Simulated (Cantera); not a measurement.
Input: 1 mol CHF3, 0.01 mol HCl, equilibrated at 293 Torr.

Method: chemical equilibrium by Gibbs-energy minimisation in Cantera with the NASA 1993 tables (ideal gas, pure condensed phases). Candidate condensed phases: C, C6H6, C7H8, C8H18; 118 gas species. Gases not in the tables: C2F6 and larger saturated fluorocarbons. Rates play no part. All values below are at 1277 °C.

Base state: HF 0.663, CF4 0.330, HCl 0.00502, Cl 0.00107, CClF3 0.000395, CF2 8.09e-5, Cl2 6.77e-5, CF3 3.11e-5 (mole fractions); condensed: C(graphite).

**Question.** What changes in the equilibrium state with this change: HCl from 0.01 to 0.79 mol?

**Answer.** 
```json
[
 {"species": "HF", "before": "0.663", "after": "0.578"},
 {"species": "HCl", "before": "0.00502", "after": "0.160"},
 {"species": "CF4", "before": "0.330", "after": "0.159"},
 {"species": "Cl2", "before": "6.77e-5", "after": "0.0629"},
 {"species": "Cl", "before": "0.00107", "after": "0.0325"},
 {"species": "CCl2F2", "before": "3.82e-7", "after": "0.000246"},
 {"species": "ClF", "before": "9.15e-7", "after": "2.33e-5"},
 {"species": "CClF3", "before": "0.000395", "after": "0.00697"},
 {"species": "CF3", "before": "3.11e-5", "after": "1.80e-5"},
 {"species": "C(graphite), mol", "before": "0.500", "after": "0.596"}
]
```

**Question.** What changes in the equilibrium state with this change: pressure from 293 Torr to 10.0 Torr?

**Answer.** 
```tsv
species	before	after
HF	0.663	0.665
CF4	0.330	0.328
Cl	0.00107	0.00463
HCl	0.00502	0.00174
F	6.87e-6	8.63e-5
CHF3	1.17e-5	2.17e-6
CF2	8.09e-5	0.000437
C(graphite), mol	0.500	0.501
```
